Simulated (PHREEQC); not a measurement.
1.8 g of hydrous ferric oxide (600 m²/g; 0.2 weak and 0.005 strong sites per Fe, Dzombak-Morel constants, diffuse double layer) in 1 kg of water with 0.001 mol/kgw of an inert sodium salt and 4.1e-06 mol/kgw Na2HAsO4 and 1.7e-05 mol/kgw NaAsO2, at 25 °C; the pH is set by adding NaOH or the inert anion's acid. No oxygen is let in. CO2 from the air is kept out. Nothing may precipitate in this run.

Computed with PHREEQC (ion-association model, wateq4f.dat).

```
pH     As sorbed (%)  As sorbed (%)  surface charge σ (C/m²)  surface potential ψ (mV)
-----  -------------  -------------  -----------------------  ------------------------
4               99.3           99.8                    0.137                       205
5.33            99.5           99.9                    0.040                       152
6               99.5           99.9                    0.020                       119
6.67            99.5           99.9                    0.009                        82
8               99.4           99.9                      ___                         6
9.33             ___           99.5                   -0.007                       -70
10              84.7           96.3                      ___                      -107
10.67            ___            ___                   -0.037                       ___
12               0.0           12.4                   -0.205                      -175
```

### Question
What belongs in the gaps?

### Answer

- 8, surface charge σ (C/m²): 0.000
- 9.33, As sorbed (%): 97.9
- 10, surface charge σ (C/m²): -0.016
- 10.67, As sorbed (%): 22.1
- 10.67, As sorbed (%): 81.2
- 10.67, surface potential ψ (mV): -141
